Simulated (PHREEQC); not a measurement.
1 g of hydrous ferric oxide (600 m²/g; 0.2 weak and 0.005 strong sites per Fe, Dzombak-Morel constants, diffuse double layer) in 1 kg of water with 0.1 mol/kgw of an inert sodium salt and 6.8 mmol/kgw NaAsO2 and 0.49 mmol/kgw NiCl2, at 25 °C; the pH is set by adding NaOH or the inert anion's acid. No oxygen is let in. No CO2 enters from the air. Nothing may precipitate in this run.

Model: ion-association model, wateq4f.dat, run in PHREEQC.

Predict Ni sorbed (%), surface charge σ (C/m²), surface potential ψ (mV) at pH = 6, 8.67.


```json
[
 {"pH": "6", "Ni sorbed (%)": "10.9", "surface charge σ (C/m²)": "0.012", "surface potential ψ (mV)": "16"},
 {"pH": "8.67", "Ni sorbed (%)": "34.7", "surface charge σ (C/m²)": "0.026", "surface potential ψ (mV)": "33"}
]
```

Along this series the solution becomes supersaturated in solids that the run did not let form, among them Ni(OH)2.
